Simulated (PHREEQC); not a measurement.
Consider water at 25 °C with 3.9 mmol/kgw H3AsO3, 1.1 mmol/kgw NH3 and 2.4 mmol/kgw CaCl2. Closed to the air; pH follows from the charge balance.

All values are PHREEQC results (ion-association model, wateq4f.dat), not measurements.

No solid was allowed to form.

Question: Estimate the pH.

Answer: pH 8.59.

Question: In which forms is As present?

Answer: H3AsO3 77 %, H2AsO3- 23 % of the As.
